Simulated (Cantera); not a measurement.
A closed system holds: 1 mol SiC, a varied amount of CO2, 210 mol N2, held at 1973 K and 1.00 Torr.

Method: chemical equilibrium by Gibbs-energy minimisation in Cantera with the NASA 1993 tables (ideal gas, pure condensed phases). Candidate condensed phases: C, Si, SiC, SiO2, Si2N2O, Si3N4; 34 gas species. Rates play no part.

Q: Which condensed phases are stable at each of these points (n(CO2) (mol)): 0.019, 0.034, 0.061, 0.11, 0.2, 0.35, 0.64?

A: 
```
n(CO2) (mol)      condensed phases  Si condensed (%)
------------  --------------------  ----------------
0.019         C(graphite) + SiC(s)              72.9
0.034         C(graphite) + SiC(s)              72.9
0.061         C(graphite) + SiC(s)              72.8
0.11          C(graphite) + SiC(s)              72.7
0.2           C(graphite) + SiC(s)              72.5
0.35                        SiC(s)              63.7
0.64                        SiC(s)              38.6
```

From 0.019 mol CO2 to 0.2 mol CO2 the condensed part is C(graphite) + SiC(s). From 0.35 mol CO2 to 0.64 mol CO2 the condensed part is SiC(s).
